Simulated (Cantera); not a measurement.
Input: 1 mol SiC, 0.036 mol Si, 0.027 mol N2.

Points: T (K) = 2823, 2848, 2873, 2898, 2923, 2948, 2973, 2998, 3023; P (Pa) = 1, 4, 16, 63, 250, 1000, 4000, 16000, 63000, 250000, 1e+06.

Cantera's Mixture.equilibrate('TP', solver="vcs", rtol=1e-11, max_steps=5000) on the NASA tables stopped like this:

```
ERROR: FAILURE its = 5001!

*******************************************************************************
CanteraError thrown by MultiPhase::equilibrate:
VCS solver failed. Return code: -1
*******************************************************************************
```

**Question.** What got this run through?

**Answer.** One answer among several that fit: The failure is numerical, not chemical. The same input converged with solver="gibbs", rtol=1e-10, max_steps=50000, and the result passed a check of the equilibrium conditions:
```
   2823          1  gas only
   2848          1  gas only
   2873          1  gas only
   2898          1  gas only
   2923          1  gas only
   2948          1  gas only
   2973          1  gas only
   2998          1  gas only
   3023          1  gas only
   2823          4  gas only
   2848          4  gas only
   2873          4  gas only
   2898          4  gas only
   2923          4  gas only
   2948          4  gas only
   2973          4  gas only
   2998          4  gas only
   3023          4  gas only
   2823         16  gas only
   2848         16  gas only
   2873         16  gas only
   2898         16  gas only
   2923         16  gas only
   2948         16  gas only
   2973         16  gas only
   2998         16  gas only
   3023         16  gas only
   2823         63  gas only
   2848         63  gas only
   2873         63  gas only
   2898         63  gas only
   2923         63  gas only
   2948         63  gas only
   2973         63  gas only
   2998         63  gas only
   3023         63  gas only
   2823        250  C(gr)
   2848        250  C(gr)
   2873        250  C(gr)
   2898        250  C(gr)
   2923        250  gas only
   2948        250  gas only
   2973        250  gas only
   2998        250  gas only
   3023        250  gas only
   2823       1000  C(gr)
   2848       1000  C(gr)
   2873       1000  C(gr)
   2898       1000  C(gr)
   2923       1000  C(gr)
   2948       1000  C(gr)
   2973       1000  C(gr)
   2998       1000  gas only
   3023       1000  gas only
   2823       4000  C(gr) + SiC(b)
   2848       4000  C(gr)
   2873       4000  C(gr)
   2898       4000  C(gr)
   2923       4000  C(gr)
   2948       4000  C(gr)
   2973       4000  C(gr)
   2998       4000  C(gr)
   3023       4000  C(gr)
   2823    1.6e+04  Si(L) + SiC(b)
   2848    1.6e+04  Si(L) + SiC(b)
   2873    1.6e+04  Si(L) + SiC(b)
   2898    1.6e+04  Si(L) + SiC(b)
   2923    1.6e+04  SiC(b)
   2948    1.6e+04  SiC(b)
   2973    1.6e+04  SiC(b)
   2998    1.6e+04  C(gr) + SiC(b)
   3023    1.6e+04  C(gr)
   2823    6.3e+04  Si(L) + SiC(b)
   2848    6.3e+04  Si(L) + SiC(b)
   2873    6.3e+04  Si(L) + SiC(b)
   2898    6.3e+04  Si(L) + SiC(b)
   2923    6.3e+04  Si(L) + SiC(b)
   2948    6.3e+04  Si(L) + SiC(b)
   2973    6.3e+04  Si(L) + SiC(b)
   2998    6.3e+04  Si(L) + SiC(b)
   3023    6.3e+04  Si(L) + SiC(b)
   2823    2.5e+05  Si(L) + SiC(b)
   2848    2.5e+05  Si(L) + SiC(b)
   2873    2.5e+05  Si(L) + SiC(b)
   2898    2.5e+05  Si(L) + SiC(b)
   2923    2.5e+05  Si(L) + SiC(b)
   2948    2.5e+05  Si(L) + SiC(b)
   2973    2.5e+05  Si(L) + SiC(b)
   2998    2.5e+05  Si(L) + SiC(b)
   3023    2.5e+05  Si(L) + SiC(b)
   2823      1e+06  Si(L) + SiC(b)
   2848      1e+06  Si(L) + SiC(b)
   2873      1e+06  Si(L) + SiC(b)
   2898      1e+06  Si(L) + SiC(b)
   2923      1e+06  Si(L) + SiC(b)
   2948      1e+06  Si(L) + SiC(b)
   2973      1e+06  Si(L) + SiC(b)
   2998      1e+06  Si(L) + SiC(b)
   3023      1e+06  Si(L) + SiC(b)
```

The gas is ideal and each condensed phase is pure. Mutual solubility and eutectic melting of coexisting phases are not modelled.
